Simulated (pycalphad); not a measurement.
# Phase fractions of Al-15Si-3.1C (at.%)

CALPHAD calculation (pycalphad, COST 507 light-alloy database (1999)), 1 atm. The data set is of 1999 and partly superseded. Phase fractions are per mole of atoms.

```csv
T (°C),liquid,AL8SIC7,AL4SIC4,diamond (Si),fcc
1577,0.938,0.062,-,-,-
1502,0.934,0.066,-,-,-
1427,0.931,0.069,-,-,-
1352,0.930,0.070,-,-,-
1277,0.930,0.033,0.037,-,-
1202,0.930,-,0.070,-,-
1127,0.930,-,0.070,-,-
1052,0.930,-,0.070,-,-
977,0.930,-,0.070,-,-
902,0.930,-,0.070,-,-
827,0.930,-,0.070,-,-
752,0.930,-,0.070,-,-
677,0.930,-,0.070,-,-
602,0.912,-,0.070,0.018,-
527,-,-,0.070,0.134,0.796
452,-,-,0.070,0.139,0.792
377,-,0.071,-,0.144,0.785
302,-,0.071,-,0.145,0.784
227,-,0.071,-,0.145,0.784
```

Database names, with the compositions (at.%) that they take in these runs: AL8SIC7: Al 50 C 44 Si 6; AL4SIC4: Al 44 C 44 Si 11.
